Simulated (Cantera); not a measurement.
Charge: 1 mol acetone, 0.17 mol NH₃, held at 425 °C and 74300 Torr.

Equilibrium computed with Cantera from the NASA thermochemical tables; the gas is ideal and each condensed phase is pure. Candidate condensed phases: C, C₆H₆, C₇H₈, C₈H₁₈, H₂O; 136 gas species. The feed counts by its element totals alone. The ideal-gas law is rough above about 30 bar. Kinetics and transport are ignored.

Base state: CH₄ 0.535, H₂O 0.357, CO₂ 0.0444, N₂ 0.0376, H₂ 0.0247, NH₃ 0.000716, CO 0.000321, C₂H₆ 4.87e-5 (mole fractions); condensed: C(graphite).

Question: What changes in the equilibrium state with this change: acetone replaced by CO?

Answer: 
```
species             before     after
----------------  --------  --------
CO₂                 0.0444     0.552
H₂O                  0.357     0.293
N₂                  0.0376     0.119
CH₄                  0.535    0.0289
H₂                  0.0247   0.00575
C₂H₆               4.87e-5   6.12e-7
NH₃               0.000716  0.000143
CO                0.000321   0.00113
C(graphite), mol      1.70     0.584
```

Question: What changes in the equilibrium state with this change: temperature from 425 °C to 850 °C?

Answer: 
```csv
species,before,after
H₂,0.0247,0.333
CH₄,0.535,0.322
H₂O,0.357,0.185
CO,0.000321,0.0853
N₂,0.0376,0.0299
CO₂,0.0444,0.0434
C₂H₄,4.40e-9,1.07e-5
C₂H₆,4.87e-5,0.000145
NH₃,0.000716,0.000923
"C(graphite), mol",1.70,1.74
```
